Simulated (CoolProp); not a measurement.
CHF3 (R23) at 293.15 K and 0.84 MPa flows at 5 m/s in a round tube of 4.6 mm bore and 45 µm roughness, fully developed (64/Re and Nu = 3.66 if laminar; Colebrook and Gnielinski if turbulent). Each further row changes one setting.

The numbers come from the reference Helmholtz-energy equation of state, Penoncello 2003 in CoolProp.

| case | Reynolds number | Darcy friction factor | pressure drop (Pa/m) | heat-transfer coefficient (W/(m² K)) | mass flow (kg/h) |
|---|---|---|---|---|---|
| as stated | 40500 | 0.0391 | 2760 | 557 | 7.77 |
| velocity 10 m/s | 81000 | ? | 10800 | 1110 | 15.5 |
| diameter 9.2 mm | 81000 | ? | 1110 | 447 | ? |

Question: Fill in the missing entries.

Answer: 
- velocity 10 m/s, Darcy friction factor: 0.0384
- diameter 9.2 mm, Darcy friction factor: 0.0313
- diameter 9.2 mm, mass flow (kg/h): 31.1

Viscosity comes from a separate model (Shan 2000). Thermal conductivity comes from a separate model (Shan 2000).
